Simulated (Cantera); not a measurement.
Predominance diagram of Al at 852 °C against the partial pressures of O2 and N2 (log10, bar). Cantera with NASA thermochemical tables; ideal gases at 1 bar, condensed phases pure. Candidates: Al(l), AlN(s), Al2O3(s). Only these pure phases compete in this equilibrium. 

**Question.** Which phase is stable at these pairs, and which metal-bearing vapour leads over it? (-3.9, -2.4); (-7.8, -3.6); (-24.8, -3.6); (-23.5, -7); (-10.4, 1); (-13, -5.9); (-18.3, -7)

**Answer.** 
| log p(O2) | log p(N2) | phase | chief vapour | log p (bar) |
|---|---|---|---|---|
| -3.9 | -2.4 | Al2O3(s) | AlO2 | -26.8 |
| -7.8 | -3.6 | Al2O3(s) | AlO | -27.6 |
| -24.8 | -3.6 | Al2O3(s) | Al | -20.5 |
| -23.5 | -7 | Al2O3(s) | Al | -21.5 |
| -10.4 | 1 | Al2O3(s) | AlO | -27.0 |
| -13 | -5.9 | Al2O3(s) | AlO | -26.3 |
| -18.3 | -7 | Al2O3(s) | AlO | -25.0 |
